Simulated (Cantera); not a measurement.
Charge: 1 mol CHF₃, a varied amount of Si, equilibrated at 0.150 bar.

Points: T (K) = 1373, 1523, 1673, 1823, 1973, 2123, 2273, 2423, 2573, 2723, 2873, 3023, 3173; n(Si) (mol) = 0.03, 0.097, 0.16, 0.23, 0.3, 0.37, 0.43, 0.5, 0.57, 0.63, 0.7, 0.77, 0.83.

Cantera's Mixture.equilibrate('TP', solver="vcs", rtol=1e-11, max_steps=5000) on the NASA tables stopped like this:

```
ERROR: FAILURE its = 5001!

*******************************************************************************
CanteraError thrown by MultiPhase::equilibrate:
VCS solver failed. Return code: -1
*******************************************************************************
```

Q: What got this run through?

A: One answer among several that fit: The failure is numerical, not chemical. The same input converged with solver="gibbs", rtol=1e-10, max_steps=50000, and the result passed a check of the equilibrium conditions:
```
   1373       0.03  C(gr)
   1373      0.097  C(gr)
   1373       0.16  C(gr)
   1373       0.23  C(gr)
   1373        0.3  C(gr)
   1373       0.37  C(gr)
   1373       0.43  C(gr)
   1373        0.5  C(gr)
   1373       0.57  C(gr)
   1373       0.63  C(gr)
   1373        0.7  C(gr)
   1373       0.77  C(gr) + SiC(b)
   1373       0.83  C(gr) + SiC(b)
   1523       0.03  C(gr)
   1523      0.097  C(gr)
   1523       0.16  C(gr)
   1523       0.23  C(gr)
   1523        0.3  C(gr)
   1523       0.37  C(gr)
   1523       0.43  C(gr)
   1523        0.5  C(gr)
   1523       0.57  C(gr)
   1523       0.63  C(gr)
   1523        0.7  C(gr)
   1523       0.77  C(gr) + SiC(b)
   1523       0.83  C(gr) + SiC(b)
   1673       0.03  C(gr)
   1673      0.097  C(gr)
   1673       0.16  C(gr)
   1673       0.23  C(gr)
   1673        0.3  C(gr)
   1673       0.37  C(gr)
   1673       0.43  C(gr)
   1673        0.5  C(gr)
   1673       0.57  C(gr)
   1673       0.63  C(gr)
   1673        0.7  C(gr)
   1673       0.77  C(gr)
   1673       0.83  C(gr) + SiC(b)
   1823       0.03  C(gr)
   1823      0.097  C(gr)
   1823       0.16  C(gr)
   1823       0.23  C(gr)
   1823        0.3  C(gr)
   1823       0.37  C(gr)
   1823       0.43  C(gr)
   1823        0.5  C(gr)
   1823       0.57  C(gr)
   1823       0.63  C(gr)
   1823        0.7  C(gr)
   1823       0.77  C(gr)
   1823       0.83  C(gr) + SiC(b)
   1973       0.03  C(gr)
   1973      0.097  C(gr)
   1973       0.16  C(gr)
   1973       0.23  C(gr)
   1973        0.3  C(gr)
   1973       0.37  C(gr)
   1973       0.43  C(gr)
   1973        0.5  C(gr)
   1973       0.57  C(gr)
   1973       0.63  C(gr)
   1973        0.7  C(gr)
   1973       0.77  C(gr)
   1973       0.83  C(gr)
   2123       0.03  C(gr)
   2123      0.097  C(gr)
   2123       0.16  C(gr)
   2123       0.23  C(gr)
   2123        0.3  C(gr)
   2123       0.37  C(gr)
   2123       0.43  C(gr)
   2123        0.5  C(gr)
   2123       0.57  C(gr)
   2123       0.63  C(gr)
   2123        0.7  C(gr)
   2123       0.77  C(gr)
   2123       0.83  C(gr)
   2273       0.03  C(gr)
   2273      0.097  C(gr)
   2273       0.16  C(gr)
   2273       0.23  C(gr)
   2273        0.3  C(gr)
   2273       0.37  C(gr)
   2273       0.43  C(gr)
   2273        0.5  C(gr)
   2273       0.57  C(gr)
   2273       0.63  C(gr)
   2273        0.7  C(gr)
   2273       0.77  C(gr)
   2273       0.83  C(gr)
   2423       0.03  C(gr)
   2423      0.097  C(gr)
   2423       0.16  C(gr)
   2423       0.23  C(gr)
   2423        0.3  C(gr)
   2423       0.37  C(gr)
   2423       0.43  C(gr)
   2423        0.5  C(gr)
   2423       0.57  C(gr)
   2423       0.63  C(gr)
   2423        0.7  C(gr)
   2423       0.77  C(gr)
   2423       0.83  C(gr)
   2573       0.03  C(gr)
   2573      0.097  C(gr)
   2573       0.16  C(gr)
   2573       0.23  C(gr)
   2573        0.3  C(gr)
   2573       0.37  C(gr)
   2573       0.43  C(gr)
   2573        0.5  C(gr)
   2573       0.57  C(gr)
   2573       0.63  C(gr)
   2573        0.7  C(gr)
   2573       0.77  C(gr)
   2573       0.83  C(gr)
   2723       0.03  C(gr)
   2723      0.097  C(gr)
   2723       0.16  C(gr)
   2723       0.23  C(gr)
   2723        0.3  C(gr)
   2723       0.37  C(gr)
   2723       0.43  C(gr)
   2723        0.5  C(gr)
   2723       0.57  C(gr)
   2723       0.63  C(gr)
   2723        0.7  C(gr)
   2723       0.77  C(gr)
   2723       0.83  C(gr)
   2873       0.03  C(gr)
   2873      0.097  C(gr)
   2873       0.16  C(gr)
   2873       0.23  C(gr)
   2873        0.3  C(gr)
   2873       0.37  C(gr)
   2873       0.43  C(gr)
   2873        0.5  C(gr)
   2873       0.57  C(gr)
   2873       0.63  C(gr)
   2873        0.7  C(gr)
   2873       0.77  C(gr)
   2873       0.83  C(gr)
   3023       0.03  C(gr)
   3023      0.097  C(gr)
   3023       0.16  C(gr)
   3023       0.23  C(gr)
   3023        0.3  C(gr)
   3023       0.37  C(gr)
   3023       0.43  C(gr)
   3023        0.5  C(gr)
   3023       0.57  C(gr)
   3023       0.63  C(gr)
   3023        0.7  C(gr)
   3023       0.77  C(gr)
   3023       0.83  C(gr)
   3173       0.03  C(gr)
   3173      0.097  C(gr)
   3173       0.16  C(gr)
   3173       0.23  C(gr)
   3173        0.3  C(gr)
   3173       0.37  C(gr)
   3173       0.43  C(gr)
   3173        0.5  C(gr)
   3173       0.57  C(gr)
   3173       0.63  C(gr)
   3173        0.7  C(gr)
   3173       0.77  C(gr)
   3173       0.83  C(gr)
```

The gas is ideal and each condensed phase is pure. The tables' values for SiF2, SiF3 are old estimates.
